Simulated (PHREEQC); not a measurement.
Part of a PHREEQC output (Pitzer model, pitzer.dat) (species under 1e-09 mol/kgw left out):

```
Initial solution 1.

-----------------------------Solution composition------------------------------

	Elements           Molality       Moles

	K                 1.290e+00   1.290e+00
	S(6)              2.100e-01   2.100e-01
	Si                9.600e-04   9.600e-04

----------------------------Description of solution----------------------------

                                       pH  =  12.886      Charge balance
                                       pe  =   4.000
    Specific Conductance (µS/cm,  59°C)  = 298965
                        Density (g/cm³)  =   1.04954
                               Volume (L)  =   1.03423
                        Activity of water  =   0.962
                 Ionic strength (mol/kgw)  =   1.501e+00
                       Mass of water (kg)  =   1.000e+00
                 Total alkalinity (eq/kg)  =   8.700e-01
                       Temperature (°C)  =  59.00
                  Electrical balance (eq)  =   2.295e-12
 Percent error, 100*(Cat-|An|)/(Cat+|An|)  =   0.00
                               Iterations  =  21
                         Gamma iterations  =   4
                      Osmotic coefficient  =   0.90403
                         Density of water  =   0.98370
                                  Total H  = 1.118825e+02
                                  Total O  = 5.721816e+01

----------------------------Distribution of species----------------------------

                                                    MacInnes  MacInnes
                                MacInnes       Log       Log       Log    mole V
   Species          Molality    Activity  Molality  Activity     Gamma  cm³/mol

   OH-             8.681e-01   6.759e-01    -0.061    -0.170    -0.109     -0.74
   H2O             5.551e+01   9.622e-01     1.744    -0.017     0.000     18.31
K             1.290e+00
   K+              1.290e+00   7.154e-01     0.111    -0.145    -0.256     10.75
S(6)          2.100e-01
   SO4-2           2.100e-01   1.356e-02    -0.678    -1.868    -1.190     21.11
Si            9.600e-04
   H2SiO4-2        9.395e-04   3.047e-05    -3.027    -4.516    -1.489     (0)
   H3SiO4-         2.050e-05   9.529e-06    -4.688    -5.021    -0.333     29.52
   H4SiO4          3.088e-09   3.221e-09    -8.510    -8.492     0.018     50.11

------------------------------Saturation indices-------------------------------

  Phase               SI** log IAP   log K(332 K,   1 atm)

  Arcanite         -0.59     -2.16   -1.57  K2SO4
  Chalcedony       -5.26     -8.46   -3.20  SiO2
  H2O(g)           -0.75     -0.02    0.73  H2O
  Misenite        -80.74    -91.55  -10.81  K8H6(SO4)7
  Quartz           -4.93     -8.46   -3.53  SiO2
  SiO2(a)          -6.05     -8.46   -2.40  SiO2

**For a gas, SI = log10(fugacity). Fugacity = pressure * phi / 1 atm.
  For ideal gases, phi = 1.
```

### Question
What share of the Si does its main species hold, and what mean charge does dissolved Si carry?

### Answer
H2SiO4-2 holds 98 % of the Si; over all its species the charge per Si is -1.98.

No solid was allowed to form. Complexes and solids missing from the database can't appear. In brines, pH and single-ion activities rest on the MacInnes convention. Constants without temperature data keep their 25 °C values here. Rows of some solids may be left out of the saturation table. The pe isn't typed and stays at its default of 4, so the indices of metals, sulfur and redox gases mean little. Solids whose constants lack an enthalpy keep their 25 °C log K in the table.
